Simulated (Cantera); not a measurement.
A perfectly stirred reactor is fed with C₂H₆ : O₂ : N₂ = 0.025 : 0.0079 : 1 (molar parts), equivalence ratio 11, at 2.76 atm; it is held at 1275 K, and followed from long to short residence time.

Model: GRI-Mech 3.0 (53 species, 325 reactions), integrated in Cantera. GRI-Mech 3.0 stops at C3 and has no aromatics, soot or wall deposition, so with more carbon than oxygen in the feed, carbon stays in small species such as C2H2 where larger ones or solid carbon would form.

One state of this run: x C₂H₆ = 0.000439; x O₂ = 0.000265; x NO = 1.56e-10; x H = 1.56e-6; x CH₂CO = 0.000120; x O = 2.28e-9; x N₂O = 1.61e-9. x: mole fraction; the columns are a selection and need not sum to one.

**Question.** Which value of τ (s) does it belong to?
A. 18
B. 0.0053
C. 0.31
D. 0.020

**Answer.** C, 0.31
